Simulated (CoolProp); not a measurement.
The fluid at 505.07 K and 0.568 MPa (stagnation) flows isentropically through a choked orifice. The same conditions are run with several fluids, on thermodynamics alone (safety and materials aside).

Computed with CoolProp (reference Helmholtz-energy equation of state of each fluid (acetone: Lemmon 2006; dimethyl ether: Wu 2011; n-heptane: Span 2003; carbonyl sulfide: Lemmon 2006; n-octane: Beckmüller 2019)).

Question: Rank acetone, dimethyl ether, n-heptane, carbonyl sulfide, n-octane by throat to inlet pressure ratio, highest first.

Answer: n-octane (0.618), n-heptane (0.611), acetone (0.593), dimethyl ether (0.586), carbonyl sulfide (0.563)

```
fluid             mass flux (kg/(m² s))  throat temperature (K)
----------------  ---------------------  ----------------------
acetone                            1340                   483.5
dimethyl ether                     1190                   480.8
n-heptane                          1750                   495.3
carbonyl sulfide                   1400                   456.9
n-octane                           1880                   496.0
```
